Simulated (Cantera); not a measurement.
Predominance diagram of Mg at 602 °C against the partial pressures of O₂ and Cl₂ (log10, bar). Cantera with NASA thermochemical tables; ideal gases at 1 bar, condensed phases pure. Candidates: Mg(s), MgCl₂(s), MgO(s). Only these pure phases compete in this equilibrium. Not in the tables: oxide halides.

```
log p(Cl₂) \ log p(O₂)
        columns: -15, -14, -13, -12, -11, -10, -9, -8, -7, -6, -5, -4, -3, -2, -1, 0, 1
      0  A A A A A A A A A A A A A A A B B
   -5.3  A A A A B B B B B B B B B B B B B
  -10.7  B B B B B B B B B B B B B B B B B
    -16  B B B B B B B B B B B B B B B B B
  -21.3  B B B B B B B B B B B B B B B B B
  -26.7  B B B B B B B B B B B B B B B B B
    -32  B B B B B B B B B B B B B B B B B
  -37.3  B B B B B B B B B B B B B B B B B
  -42.7  B B B B B B B B B B B B B B B B B
    -48  B B B B B B B B B B B B B B B B B
```

A: MgCl₂(s); B: MgO(s).
